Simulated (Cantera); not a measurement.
# Ti(OiPr)₄ + C₃H₈ + N₂ (titanium nitride, carbide and oxide coatings)

Charge: 1 mol Ti(OiPr)₄, 2.4 mol C₃H₈, 280 mol N₂, equilibrated at 10.0 mbar.

Equilibrium computed with Cantera from the NASA thermochemical tables; the gas is ideal and each condensed phase is pure. Candidate condensed phases: C, C₆H₆, C₇H₈, C₈H₁₈, H₂O, Ti, TiC, TiN, TiO, TiO₂, Ti₂O₃, Ti₃O₅, Ti₄O₇; 139 gas species. The feed counts by its element totals alone. TiN, TiC: taken at fixed stoichiometry. Condensed phases not in the tables: solid solutions among these carbides, nitrides and lower oxides. Equilibrium is a limit: real reactors are often held back by kinetics, nucleation or transport.

```tsv
T (K)	x N₂	x H₂	x CO	x HCN	x H	x HNC	n C(graphite)	n TiN(s)	n TiC(s)
1475	0.910	0.0767	0.0130	0.000233	3.59e-5	3.63e-6	15.1	1.00	0
1525	0.910	0.0765	0.0130	0.000332	6.54e-5	6.07e-6	14.1	0	1.00
1575	0.910	0.0764	0.0130	0.000461	0.000115	9.82e-6	14.1	0	1.00
1625	0.910	0.0763	0.0130	0.000628	0.000195	1.54e-5	14.0	0	1.00
1675	0.910	0.0761	0.0130	0.000839	0.000320	2.35e-5	13.9	0	1.00
1725	0.909	0.0759	0.0130	0.00110	0.000512	3.50e-5	13.8	0	1.00
1775	0.909	0.0755	0.0130	0.00142	0.000796	5.10e-5	13.7	0	1.00
```
x: gas mole fraction; n: condensed amount in mol.

At 1475 K the condensed part is C(graphite) + TiN(s). From 1525 K to 1775 K the condensed part is C(graphite) + TiC(s).
